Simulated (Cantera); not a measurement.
## Reactions in the system Hg-N-O

Cantera with NASA thermochemical tables; ideal gases at 1 bar, condensed phases pure. Values are per mole of reaction as written; species without (g) are pure solids or liquids, kept so even where they would boil at 1 bar.

N₂O(g) + HgO = 2 NO(g) + Hg(g)

```json
[
 {"T (K)": "448", "ΔH° (kJ)": "251.9", "ΔS° (J/K)": "303.0", "ΔG° (kJ)": "116.1", "log10 K": "-13.54"},
 {"T (K)": "498", "ΔH° (kJ)": "251.2", "ΔS° (J/K)": "301.5", "ΔG° (kJ)": "101.0", "log10 K": "-10.60"},
 {"T (K)": "548", "ΔH° (kJ)": "250.3", "ΔS° (J/K)": "299.9", "ΔG° (kJ)": "86.0", "log10 K": "-8.20"},
 {"T (K)": "598", "ΔH° (kJ)": "249.4", "ΔS° (J/K)": "298.3", "ΔG° (kJ)": "71.0", "log10 K": "-6.20"},
 {"T (K)": "648", "ΔH° (kJ)": "248.4", "ΔS° (J/K)": "296.7", "ΔG° (kJ)": "56.2", "log10 K": "-4.53"},
 {"T (K)": "698", "ΔH° (kJ)": "247.3", "ΔS° (J/K)": "295.1", "ΔG° (kJ)": "41.4", "log10 K": "-3.10"},
 {"T (K)": "748", "ΔH° (kJ)": "246.2", "ΔS° (J/K)": "293.5", "ΔG° (kJ)": "26.7", "log10 K": "-1.86"}
]
```
